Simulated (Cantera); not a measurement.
**Dilute partial oxidation**

An isothermal, constant-pressure homogeneous reactor starts with 2.52 % C2H4, 0.524 % O2, 97.0 % N2, equivalence ratio 14, at 1448 K and 5.00 bar.

Model: GRI-Mech 3.0 (53 species, 325 reactions), integrated in Cantera. GRI-Mech 3.0 was tuned for natural gas; its chemistry of ethylene as a main component is partial and can be far from experiment. GRI-Mech 3.0 stops at C3 and has no aromatics, soot or wall deposition, so with more carbon than oxygen in the feed, carbon stays in small species such as C2H2 where larger ones or solid carbon would form.

```
t (s)       x C2H4      x O2     x CO2    x CH2O    x CH3
--------  --------  --------  --------  --------  -------
0.000200    0.0146   0.00125  0.000122  0.000114  7.07e-5
0.000549    0.0110  0.000530  0.000152   3.58e-5  3.40e-5
0.00151    0.00745  0.000205  0.000166   9.03e-6  1.67e-5
0.00413    0.00436   7.45e-5  0.000172   2.08e-6  7.70e-6
0.0113     0.00234   2.71e-5  0.000176   5.08e-7  3.44e-6
0.0311     0.00131   8.17e-6  0.000179   1.19e-7  2.02e-6
0.0854    0.000968   8.87e-7  0.000183   1.40e-8  1.69e-6
0.234     0.000946   3.35e-9  0.000191   2.62e-9  1.67e-6
0.643     0.000943    <1e-12  0.000210   2.56e-9  1.70e-6
1.76      0.000936    <1e-12  0.000241   2.52e-9  1.77e-6
4.84      0.000927    <1e-12  0.000253   2.32e-9  1.86e-6
13.3      0.000929    <1e-12  0.000204   1.78e-9  1.90e-6
36.4      0.000941    <1e-12  0.000102   1.04e-9  1.91e-6
100       0.000948    <1e-12   1.52e-5  5.99e-10  1.92e-6
```
x: mole fraction; the columns are a selection and need not sum to one.

Equilibrium at this temperature and pressure: C2H4 0.000250, O2 <1e-12, CO2 3.09e-9, CH2O 5.98e-10, CH3 1.04e-6 (gas phase only).
